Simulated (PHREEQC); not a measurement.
PHREEQC input (ion-association model, wateq4f.dat):

```
SOLUTION_SPECIES
  PO4-3 + 3H+ = H3PO4  # constants of phreeqc.dat
    -log_k 21.721
    -delta_h -10.1 kJ
SOLUTION 1
  temp 75
  units mol/kgw
  pH 7 charge
  P 0.24
  K 0.24
END
```

Output (species under 1e-12 mol/kgw left out):

```
Initial solution 1.

-----------------------------Solution composition------------------------------

	Elements           Molality       Moles

	K                 2.400e-01   2.400e-01
	P                 2.400e-01   2.400e-01

----------------------------Description of solution----------------------------

                                       pH  =   4.415      Charge balance
                                       pe  =   4.000
                        Activity of water  =   0.992
                 Ionic strength (mol/kgw)  =   2.413e-01
                       Mass of water (kg)  =   1.000e+00
                 Total alkalinity (eq/kg)  =   3.637e-16
                       Temperature (°C)  =  75.00
                  Electrical balance (eq)  =  -5.014e-15
 Percent error, 100*(Cat-|An|)/(Cat+|An|)  =  -0.00
                               Iterations  =  10
                                  Total H  = 1.114924e+02
                                  Total O  = 5.646622e+01

----------------------------Distribution of species----------------------------

                                               Log       Log       Log    mole V
   Species          Molality    Activity  Molality  Activity     Gamma  cm³/mol

   H+              4.965e-05   3.842e-05    -4.304    -4.415    -0.111      0.00
   OH-             7.546e-09   5.037e-09    -8.122    -8.298    -0.176     (0)
   H2O             5.551e+01   9.918e-01     1.744    -0.004     0.000     18.48
K             2.400e-01
   K+              2.398e-01   1.614e-01    -0.620    -0.792    -0.172     (0)
   KHPO4-          1.532e-04   1.094e-04    -3.815    -3.961    -0.146     (0)
P             2.400e-01
   H2PO4-          2.369e-01   1.691e-01    -0.625    -0.772    -0.146     (0)
   H3PO4           1.508e-03   1.594e-03    -2.822    -2.797     0.024     (0)
   HPO4-2          1.405e-03   3.474e-04    -2.852    -3.459    -0.607     (0)
   KHPO4-          1.532e-04   1.094e-04    -3.815    -3.961    -0.146     (0)
   PO4-3           2.223e-10   9.591e-12    -9.653   -11.018    -1.365     (0)

------------------------------Saturation indices-------------------------------

  Phase               SI** log IAP   log K(348 K,   1 atm)

  H2(g)           -16.83    -20.17   -3.34  H2
  H2O(g)           -0.41     -0.00    0.40  H2O
  O2(g)           -35.14    -38.24   -3.10  O2

**For a gas, SI = log10(fugacity). Fugacity = pressure * phi / 1 atm.
  For ideal gases, phi = 1.
```

Precipitation was switched off in this run. H3PO4, which wateq4f.dat lacks, is added to it with the constant of phreeqc.dat. Away from 25 °C the constants follow the database's enthalpies or fits; those with neither stay at their 25 °C values. Rows of some solids may be left out of the saturation table. The pe isn't typed and stays at its default of 4, so the indices of metals, sulfur and redox gases mean little. Solids whose constants lack an enthalpy keep their 25 °C log K in the table.
